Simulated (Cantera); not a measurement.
Input (Python, Cantera) and output of one run.

```python
import numpy as np
import cantera as ct

gas_names = """
    C CCL CCL2 CCL3 CCL4 CH CHCL CHCL3 CH2 CH2CL2 CH3 CH3CL CH4 C2 C2CL2 C2CL4 C2CL6 C2H C2HCL
    C2H2,acetylene C2H2,vinylidene C2H3,vinyl C2H4 C2H5 C2H6 C3 C3H3,propargyl C3H4,allene C3H4,propyne
    C3H4,cyclo- C3H5,allyl C3H6,propylene C3H6,cyclo- C3H7,n-propyl C3H7,i-propyl C3H8 C4 C4H2
    C4H4,1,3-cyclo- C4H6,butadiene C4H6,2-butyne C4H6,cyclo- C4H8,1-butene C4H8,cis2-buten
    C4H8,tr2-butene C4H8,isobutene C4H8,cyclo- C4H9,n-butyl C4H9,i-butyl C4H9,s-butyl C4H9,t-butyl
    C4H10,isobutane C4H10,n-butane C5 C5H6,1,3cyclo- C5H8,cyclo- C5H10,1-pentene C5H10,cyclo-
    C5H11,pentyl C5H11,t-pentyl C5H12,n-pentane C5H12,i-pentane CH3C(CH3)2CH3 C6H2 C6H5,phenyl C6H6
    C6H10,cyclo- C6H12,1-hexene C6H12,cyclo- C6H13,n-hexyl C7H7,benzyl C7H8 C7H14,1-heptene
    C7H15,n-heptyl C7H16,n-heptane C8H8,styrene C8H10,ethylbenz C8H16,1-octene C8H17,n-octyl
    C8H18,isooctane C8H18,n-octane C9H19,n-nonyl C10H8,naphthale C10H21,n-decyl C12H9,o-bipheny
    C12H10,bipheny CL CL2 H HCL H2
""".split()
cond_names = """
    C(gr) C6H6(L) C7H8(L) C8H18(L),n-octa
""".split()


def load(file, names, dense=False):
    # The tables refer to 1 bar. Condensed volumes are neglected.
    table = {s.name: s for s in ct.Species.list_from_file(file)}
    out = []
    for n in names:
        d = dict(table[n].input_data)
        d["thermo"] = dict(d["thermo"], **{"reference-pressure": 1e5})
        if dense:
            d["equation-of-state"] = {"model": "constant-volume", "density": "1e6 g/cm^3"}
        out.append(ct.Species.from_dict(d))
    return out


gas = ct.Solution(thermo="ideal-gas", species=load("nasa_gas.yaml", gas_names))
cond = {s.name: ct.Solution(thermo="fixed-stoichiometry", species=[s], name=s.name)
        for s in load("nasa_condensed.yaml", cond_names, dense=True)}
atoms = {
    'CH3Cl': {'C': 1, 'H': 3, 'CL': 1},
    'H2': {'H': 2},
}
top_T = {'C(gr)': 4500}  # K; cautious upper limits of use, not melting points


def equilibrate(T, P, feed):
    n = {}
    for name, mol in feed.items():
        for a, k in atoms[name].items():
            n[a] = n.get(a, 0.0) + k * mol
    gas.TPX = T, P, n
    mass = sum(n.values()) * gas.mean_molecular_weight
    gas.equilibrate("TP")
    valid = [c for c in cond.values() if c.min_temp <= T <= top_T.get(c.name, c.max_temp)]
    mix = ct.Mixture([(gas, mass / gas.mean_molecular_weight)] + [(c, 0.0) for c in valid])
    mix.T, mix.P = T, P
    mix.equilibrate("TP", solver="vcs", rtol=1e-11, max_steps=5000)
    return mix


results = []
feed = {'CH3Cl': 1, 'H2': 0.041}  # mol
T = 1600  # K
P = 24  # Pa
mix = equilibrate(T, P, feed)
results.append((T, P, feed, dict(zip(mix.species_names, mix.species_moles))))
x = sorted(zip(gas.X, gas.species_names), reverse=True)
print(f"T = {T:g} K  P = {P:g} Pa  gas = {mix.phase_moles(0):.4g} mol")
print("   x: " + "  ".join(f"{s} {v:.3e}" for v, s in x if v > 0.001))
print("   condensed (mol): " + ("  ".join(f"{mix.phase(i).name} {mix.phase_moles(i):.4g}"
      for i in range(1, mix.n_phases) if mix.phase_moles(i) > 1e-12) or "none"))
```

Output:

```
T = 1600 K  P = 24 Pa  gas = 2.045 mol
   x: H2 5.086e-01  HCL 4.870e-01  H 2.503e-03  CL 1.895e-03
   condensed (mol): C(gr) 0.9999
```

Equilibrium computed with Cantera from the NASA thermochemical tables; the gas is ideal and each condensed phase is pure.
